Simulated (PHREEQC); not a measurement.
4.1 g of hydrous ferric oxide (600 m²/g; 0.2 weak and 0.005 strong sites per Fe, Dzombak-Morel constants, diffuse double layer) in 1 kg of water with 0.3 mol/kgw of an inert sodium salt and 0.98 mmol/kgw CdCl2 and 0.5 mmol/kgw PbCl2, at 25 °C; the pH is set by adding NaOH or the inert anion's acid. Oxygen is held at 0.21 atm. CO2 from the air is kept out. Nothing may precipitate in this run.

Base run: PHREEQC, ion-association model, wateq4f.dat. Each further column changes one thing. The table gives Cd sorbed (%).

```
pH    base  no electrostatic term (-no_edl)  background salt from 0.3 to 0.03 mol/kgw  oxide from 4.1 to 20 g/kgw
---  -----  -------------------------------  ----------------------------------------  --------------------------
3      0.0                              0.0                                       0.0                         0.0
3.5    0.0                              0.0                                       0.0                         0.0
4      0.0                              0.0                                       0.0                         0.2
4.5    0.0                              0.0                                       0.0                         2.1
5      0.1                              0.2                                       0.1                        13.4
5.5    0.9                              1.6                                       0.9                        39.8
6      6.4                             13.4                                         ?                        66.1
6.5   31.0                                ?                                      29.3                           ?
7     72.5                             90.5                                      71.6                           ?
7.5   94.0                                ?                                      94.5                        99.7
8     99.0                             99.5                                      99.3                       100.0
8.5   99.9                                ?                                      99.9                       100.0
9    100.0                             99.9                                     100.0                       100.0
```

**Question.** Complete the blanks.

**Answer.** 
- 6, background salt from 0.3 to 0.03 mol/kgw: 5.8
- 6.5, no electrostatic term (-no_edl): 56.6
- 6.5, oxide from 4.1 to 20 g/kgw: 88.4
- 7, oxide from 4.1 to 20 g/kgw: 97.9
- 7.5, no electrostatic term (-no_edl): 98.2
- 8.5, no electrostatic term (-no_edl): 99.8

The oxide is taken as insoluble; below pH 4 it would dissolve.
